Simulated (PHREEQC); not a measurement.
A PHREEQC input (ion-association model, phreeqc.dat):

```
SOLUTION 1
  temp 35
  units mg/kgw
  pH 8.13
  pe 9.3
  Na 8.95
  K 3.26
  Ca 27.1
  Mg 19.2
  Cl 64.2
  S(6) 17.4 as SO4
  Alkalinity 84 as HCO3
  O(0) 0.0312
  Cd 0.0567
  Si 0.0221 as SiO2
  Sr 7.82
END
USE solution 3
EQUILIBRIUM_PHASES 1
  Chalcedony 0 0
  Celestite 0 0
  CO2(g) -2.5 10
END
```

It stops with these messages:

```
ERROR: Solution 3 not found.
```

The fault: USE names a solution that was never defined. The line should read `USE solution 1` where the input has `USE solution 3`. With the mend the run ends at pH 7.48 and ionic strength 0.00513 mol/kgw.
